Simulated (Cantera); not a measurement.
An adiabatic, constant-pressure homogeneous reactor starts with C₂H₄ : O₂ : N₂ = 1 : 2.5 : 9.4 (molar parts), equivalence ratio 1.2, at 1025 K and 1.09 atm. Integrator tolerance rtol = 1e-08.

Computed with Cantera and GRI-Mech 3.0 (53 species, 325 reactions). GRI-Mech 3.0 was tuned for natural gas; its chemistry of ethylene as a main component is partial and can be far from experiment.

Q: What does this change do: constant volume in place of constant pressure?

A: 
| quantity | before | after |
|---|---|---|
| time of steepest temperature rise | 0.115 s | 0.115 s |
| temperature at 0.700 s | 2693 K | 2942 K |
| equilibrium temperature | 2693 K | 2942 K |
| x(C₂H₄) at 0.700 s | <1e-12 (gas-phase equilibrium <1e-12) | <1e-12 (gas-phase equilibrium <1e-12) |
| x(O₂) at 0.700 s | 0.00672 (gas-phase equilibrium 0.00672) | 0.00970 (gas-phase equilibrium 0.00970) |
| x(H₂O) at 0.700 s | 0.117 (gas-phase equilibrium 0.117) | 0.109 (gas-phase equilibrium 0.109) |
| x(NO) at 0.700 s | 0.00527 (gas-phase equilibrium 0.00527) | 0.00887 (gas-phase equilibrium 0.00887) |
| x(CH₄) at 0.700 s | <1e-12 (gas-phase equilibrium <1e-12) | <1e-12 (gas-phase equilibrium <1e-12) |

Q: What does this change do: pressure from 1.09 atm to 4.44 atm?

A: 
```tsv
quantity	before	after
time of steepest temperature rise	0.115 s	80.1 ms
temperature at 0.700 s	2693 K	2777 K
equilibrium temperature	2693 K	2777 K
x(C₂H₄) at 0.700 s	<1e-12 (gas-phase equilibrium <1e-12)	<1e-12 (gas-phase equilibrium <1e-12)
x(O₂) at 0.700 s	0.00672 (gas-phase equilibrium 0.00672)	0.00434 (gas-phase equilibrium 0.00434)
x(H₂O) at 0.700 s	0.117 (gas-phase equilibrium 0.117)	0.123 (gas-phase equilibrium 0.123)
x(NO) at 0.700 s	0.00527 (gas-phase equilibrium 0.00527)	0.00480 (gas-phase equilibrium 0.00480)
x(CH₄) at 0.700 s	<1e-12 (gas-phase equilibrium <1e-12)	<1e-12 (gas-phase equilibrium <1e-12)
```
